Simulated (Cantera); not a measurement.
Feed: 1 mol Al2O3, 0.32 mol MgO, 8.4 mol H2O, at 1398.15 K and 10.0 mbar.

Equilibrium computed with Cantera from the NASA thermochemical tables; the gas is ideal and each condensed phase is pure. Candidate condensed phases: Al, Al2O3, H2O, Mg, MgAl2O4, MgO, Mg(OH)2; 25 gas species. Mutual solubility and eutectic melting of coexisting phases are not modelled. Condensed phases not in the tables: alloys, solid solutions and most ternary compounds. The numbers say what is thermodynamically allowed, not how fast it happens.

Base state: H2O 0.999, H2 0.000346, O2 0.000161, OH 5.02e-5 (mole fractions); condensed: Al2O3(s) + MgAl2O4(s).

Question: What changes in the equilibrium state with this change: temperature from 1398.15 K to 2125 K?

Answer: 
```
species            before    after
---------------  --------  -------
H2O                 0.999    0.906
H2               0.000346   0.0460
O2               0.000161   0.0191
OH                5.02e-5   0.0190
AlO2H               <1e-9  1.47e-5
Mg                  <1e-9  2.73e-5
O                 1.17e-7  0.00228
H                 8.82e-7  0.00779
Al2O3(s), mol       0.680    0.680
MgAl2O4(s), mol     0.320    0.320
```
